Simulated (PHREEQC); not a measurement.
Part of a PHREEQC output (ion-association model, wateq4f.dat) (species under 1e-09 mol/kgw left out):

```
Initial solution 1.

-----------------------------Solution composition------------------------------

	Elements           Molality       Moles

	B                 6.200e-02   6.200e-02
	Cl                2.800e-01   2.800e-01
	Ni                1.400e-01   1.400e-01

----------------------------Description of solution----------------------------

                                       pH  =   5.006      Charge balance
                                       pe  =   4.000
                        Activity of water  =   0.992
                 Ionic strength (mol/kgw)  =   3.641e-01
                       Mass of water (kg)  =   1.000e+00
                 Total alkalinity (eq/kg)  =  -5.167e-15
                       Temperature (°C)  =  50.00
                  Electrical balance (eq)  =   1.128e-14
 Percent error, 100*(Cat-|An|)/(Cat+|An|)  =   0.00
                               Iterations  =   7
                                  Total H  = 1.111984e+02
                                  Total O  = 5.569222e+01

----------------------------Distribution of species----------------------------

                                               Log       Log       Log    mole V
   Species          Molality    Activity  Molality  Activity     Gamma  cm³/mol

   H+              1.286e-05   9.867e-06    -4.891    -5.006    -0.115      0.00
   OH-             8.257e-09   5.338e-09    -8.083    -8.273    -0.189     (0)
   H2O             5.551e+01   9.923e-01     1.744    -0.003     0.000     18.23
B             6.200e-02
   H3BO3           6.199e-02   6.741e-02    -1.208    -1.171     0.036     (0)
   H2BO3-          9.821e-06   5.989e-06    -5.008    -5.223    -0.215     (0)
Cl            2.800e-01
   Cl-             2.486e-01   1.628e-01    -0.604    -0.788    -0.184     (0)
   NiCl+           1.761e-02   1.268e-02    -1.754    -1.897    -0.143     (0)
   NiCl2           6.888e-03   7.490e-03    -2.162    -2.126     0.036     (0)
Ni            1.400e-01
   Ni+2            1.155e-01   3.101e-02    -0.937    -1.509    -0.571     (0)
   NiCl+           1.761e-02   1.268e-02    -1.754    -1.897    -0.143     (0)
   NiCl2           6.888e-03   7.490e-03    -2.162    -2.126     0.036     (0)
   NiOH+           3.027e-06   2.179e-06    -5.519    -5.662    -0.143     (0)

------------------------------Saturation indices-------------------------------

  Phase               SI** log IAP   log K(323 K,   1 atm)

  Bunsenite        -2.59      8.50   11.09  NiO
  H2(g)           -18.01    -21.26   -3.25  H2
  H2O(g)           -0.92     -0.00    0.91  H2O
  Ni(OH)2          -4.03      8.50   12.53  Ni(OH)2
  O2(g)           -39.39    -42.42   -3.03  O2

**For a gas, SI = log10(fugacity). Fugacity = pressure * phi / 1 atm.
  For ideal gases, phi = 1.
```

**Question.** What share of the Cl does its main species hold, and what mean charge does dissolved Cl carry?

**Answer.** Cl- holds 89 % of the Cl; over all its species the charge per Cl is -0.83.

Precipitation was switched off in this run. Constants without temperature data keep their 25 °C values here. Rows of some solids may be left out of the saturation table. The pe isn't typed and stays at its default of 4, so the indices of metals, sulfur and redox gases mean little. Solids whose constants lack an enthalpy keep their 25 °C log K in the table.
